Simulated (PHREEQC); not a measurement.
Part of a PHREEQC output (ion-association model, phreeqc.dat) (species under 1e-09 mol/kgw left out):

```
Initial solution 1.

-----------------------------Solution composition------------------------------

	Elements           Molality       Moles

	K                 1.240e-01   1.240e-01
	N(5)              1.100e-03   1.100e-03
	S(6)              6.200e-02   6.200e-02

----------------------------Description of solution----------------------------

                                       pH  =   3.590      Charge balance
                                       pe  =   4.000
    Specific Conductance (µS/cm,  46°C)  = 17809
                        Density (g/cm³)  =   0.99810
                               Volume (L)  =   1.01280
                        Activity of water  =   0.997
                 Ionic strength (mol/kgw)  =   1.560e-01
                       Mass of water (kg)  =   1.000e+00
                 Total alkalinity (eq/kg)  =  -1.100e-03
                       Temperature (°C)  =  46.00
                  Electrical balance (eq)  =  -2.260e-13
 Percent error, 100*(Cat-|An|)/(Cat+|An|)  =  -0.00
                               Iterations  =   7
                                  Total H  = 1.110135e+02
                                  Total O  = 5.575752e+01

----------------------------Distribution of species----------------------------

                                               Log       Log       Log    mole V
   Species          Molality    Activity  Molality  Activity     Gamma  cm³/mol

   H+              3.205e-04   2.569e-04    -3.494    -3.590    -0.096      0.00
   H2O             5.551e+01   9.971e-01     1.744    -0.001     0.000     18.20
K             1.240e-01
   K+              1.092e-01   7.890e-02    -0.962    -1.103    -0.141      9.84
   KSO4-           1.478e-02   1.115e-02    -1.830    -1.953    -0.123     34.76
N(5)          1.100e-03
   NO3-            1.100e-03   7.782e-04    -2.959    -3.109    -0.150     31.36
S(6)          6.200e-02
   SO4-2           4.644e-02   1.428e-02    -1.333    -1.845    -0.512     17.66
   KSO4-           1.478e-02   1.115e-02    -1.830    -1.953    -0.123     34.76
   HSO4-           7.795e-04   5.841e-04    -3.108    -3.233    -0.125     41.58

------------------------------Saturation indices-------------------------------

  Phase               SI** log IAP   log K(319 K,   1 atm)

  H2(g)           -15.28    -18.42   -3.13  H2
  H2O(g)           -1.00     -0.00    1.00  H2O
  O2(g)           -46.21    -49.22   -3.01  O2

**For a gas, SI = log10(fugacity). Fugacity = pressure * phi / 1 atm.
  For ideal gases, phi = 1.
```

### Question
What share of the S does its main species hold, and what mean charge does dissolved S carry?

### Answer
SO4-2 holds 75 % of the S; over all its species the charge per S is -1.75.

No solid was allowed to form. At this temperature some constants are extrapolated from 25 °C, and those without enthalpy data are left unchanged. Rows of some solids may be left out of the saturation table. The pe isn't typed and stays at its default of 4, so the indices of metals, sulfur and redox gases mean little. Solids whose constants lack an enthalpy keep their 25 °C log K in the table.
